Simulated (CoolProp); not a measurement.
The fluid at 277.85 K and 0.00508 MPa is throttled through a valve to 0.00199 MPa with no heat exchange. The same conditions are run with several fluids, on thermodynamics alone (safety and materials aside).

Values from CoolProp's reference Helmholtz-energy equation of state of each fluid (n-perfluorohexane: Gao 2022; R410A: Lemmon 2003; R1234ze(E): Thol 2016; R124: de Vries 1995; trans-2-butene: Lemmon 2005). Blends and air are pseudo-pure fits.

```tsv
fluid	final density (kg/m³)
n-perfluorohexane	0.292
R410A	0.0626
R1234ze(E)	0.0983
R124	0.118
trans-2-butene	0.0484
```
